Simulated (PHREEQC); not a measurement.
0.17 mol of Quartz (SiO2) reacts with 1 kg of water holding 0.00014 mol CO2 at 80 °C by the database's rate law, with 3 m² per mol, salt factor 1. O2 is buffered at 0.21 atm. No CO2 enters from the air. No other solid was allowed to form.

All values are PHREEQC results (ion-association model, phreeqc.dat), not measurements.

Question: Predict dissolved Si (mol/kgw) at time (s) = 3.12e7, 2.50e8, 2.81e8, 3.44e8.

Answer: 
| time (s) | dissolved Si (mol/kgw) |
|---|---|
| 3.12e7 | 8.45e-5 |
| 2.50e8 | 0.000388 |
| 2.81e8 | 0.000408 |
| 3.44e8 | 0.000437 |

At this temperature some constants are extrapolated from 25 °C, and those without enthalpy data are left unchanged.
